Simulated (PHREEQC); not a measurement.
PHREEQC input (ion-association model, wateq4f.dat):

```
SOLUTION_SPECIES
  PO4-3 + 3H+ = H3PO4  # constants of phreeqc.dat
    -log_k 21.721
    -delta_h -10.1 kJ
SOLUTION 1
  temp 20
  units mol/kgw
  pH 7 charge
  Cl 0.033
  N(-3) 0.033
  P 0.1
  K 0.2
END
```

Output (species under 1e-12 mol/kgw left out):

```
Initial solution 1.

-----------------------------Solution composition------------------------------

	Elements           Molality       Moles

	Cl                3.300e-02   3.300e-02
	K                 2.000e-01   2.000e-01
	N(-3)             3.300e-02   3.300e-02
	P                 1.000e-01   1.000e-01

----------------------------Description of solution----------------------------

                                       pH  =   8.379      Charge balance
                                       pe  =   4.000
                        Activity of water  =   0.994
                 Ionic strength (mol/kgw)  =   3.125e-01
                       Mass of water (kg)  =   1.000e+00
                 Total alkalinity (eq/kg)  =   1.000e-01
                       Temperature (°C)  =  20.00
                  Electrical balance (eq)  =  -6.295e-15
 Percent error, 100*(Cat-|An|)/(Cat+|An|)  =  -0.00
                               Iterations  =   8
                                  Total H  = 1.112444e+02
                                  Total O  = 5.590622e+01

----------------------------Distribution of species----------------------------

                                               Log       Log       Log    mole V
   Species          Molality    Activity  Molality  Activity     Gamma  cm³/mol

   OH-             2.403e-06   1.616e-06    -5.619    -5.791    -0.172     (0)
   H+              5.338e-09   4.174e-09    -8.273    -8.379    -0.107      0.00
   H2O             5.551e+01   9.939e-01     1.744    -0.003     0.000     18.05
Cl            3.300e-02
   Cl-             3.300e-02   2.244e-02    -1.481    -1.649    -0.168     (0)
K             2.000e-01
   K+              1.919e-01   1.304e-01    -0.717    -0.885    -0.168     (0)
   KHPO4-          8.123e-03   5.856e-03    -2.090    -2.232    -0.142     (0)
N(-3)         3.300e-02
   NH4+            3.084e-02   2.266e-02    -1.511    -1.645    -0.134     (0)
   NH3             2.159e-03   2.159e-03    -2.666    -2.666     0.000     (0)
P             1.000e-01
   HPO4-2          8.962e-02   2.302e-02    -1.048    -1.638    -0.590     (0)
   KHPO4-          8.123e-03   5.856e-03    -2.090    -2.232    -0.142     (0)
   H2PO4-          2.209e-03   1.593e-03    -2.656    -2.798    -0.142     (0)
   PO4-3           4.781e-05   2.246e-06    -4.321    -5.649    -1.328     (0)
   H3PO4           8.573e-10   9.213e-10    -9.067    -9.036     0.031     (0)

------------------------------Saturation indices-------------------------------

  Phase               SI** log IAP   log K(293 K,   1 atm)

  H2(g)           -24.76    -27.89   -3.13  H2
  H2O(g)           -1.64     -0.00    1.64  H2O
  NH3(g)           -4.54     -2.67    1.87  NH3
  O2(g)           -35.40    -38.25   -2.85  O2

**For a gas, SI = log10(fugacity). Fugacity = pressure * phi / 1 atm.
  For ideal gases, phi = 1.
```

This is a speciation only: nothing precipitates in the calculation. Species that the database lacks are ignored. H3PO4, which wateq4f.dat lacks, is added to it with the constant of phreeqc.dat. Rows of some solids may be left out of the saturation table. The pe isn't typed and stays at its default of 4, so the indices of metals, sulfur and redox gases mean little.
